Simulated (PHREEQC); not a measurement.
PHREEQC input (ion-association model, phreeqc.dat):

```
SOLUTION 1
  temp 13
  units mol/kgw
  pH 7 charge
  F 0.2018
  N(-3) 0.1
  Cl 0.017
END
```

Output (species under 1e-10 mol/kgw left out):

```
Initial solution 1.

-----------------------------Solution composition------------------------------

	Elements           Molality       Moles

	Cl                1.700e-02   1.700e-02
	F                 2.018e-01   2.018e-01
	N(-3)             1.000e-01   1.000e-01

----------------------------Description of solution----------------------------

                                       pH  =   2.782      Charge balance
                                       pe  =   4.000
    Specific Conductance (µS/cm,  13°C)  = 8011
                        Density (g/cm³)  =   1.00215
                               Volume (L)  =   1.00420
                        Activity of water  =   0.995
                 Ionic strength (mol/kgw)  =   1.020e-01
                       Mass of water (kg)  =   1.000e+00
                 Total alkalinity (eq/kg)  =  -1.188e-01
                       Temperature (°C)  =  13.00
                  Electrical balance (eq)  =   3.687e-15
 Percent error, 100*(Cat-|An|)/(Cat+|An|)  =   0.00
                               Iterations  =   8
                                  Total H  = 1.115312e+02
                                  Total O  = 5.550622e+01

----------------------------Distribution of species----------------------------

                                               Log       Log       Log    mole V
   Species          Molality    Activity  Molality  Activity     Gamma  cm³/mol

   H+              1.996e-03   1.651e-03    -2.700    -2.782    -0.082      0.00
   H2O             5.551e+01   9.949e-01     1.744    -0.002     0.000     18.03
Cl            1.700e-02
   Cl-             1.700e-02   1.307e-02    -1.770    -1.884    -0.114     17.81
F             2.018e-01
   HF              9.581e-02   9.809e-02    -1.019    -1.008     0.010     11.85
   F-              6.400e-02   4.889e-02    -1.194    -1.311    -0.117     -1.33
   HF2-            2.099e-02   1.646e-02    -1.678    -1.784    -0.106     21.58
N(-3)         1.000e-01
   NH4+            1.000e-01   7.470e-02    -1.000    -1.127    -0.127     17.67
   NH3             1.040e-08   1.064e-08    -7.983    -7.973     0.010     23.75

------------------------------Saturation indices-------------------------------

  Phase               SI** log IAP   log K(286 K,   1 atm)

  H2(g)           -13.59    -16.66   -3.07  H2
  H2O(g)           -1.83     -0.00    1.83  H2O
  NH3(g)          -10.03     -7.97    2.06  NH3
  O2(g)           -60.30    -63.10   -2.79  O2

**For a gas, SI = log10(fugacity). Fugacity = pressure * phi / 1 atm.
  For ideal gases, phi = 1.
```

Precipitation was switched off in this run. Away from 25 °C the constants follow the database's enthalpies or fits; those with neither stay at their 25 °C values. Rows of some solids may be left out of the saturation table. The pe isn't typed and stays at its default of 4, so the indices of metals, sulfur and redox gases mean little. The printed conductance leaves out ions that have no diffusion coefficient in the database. Solids whose constants lack an enthalpy keep their 25 °C log K in the table.
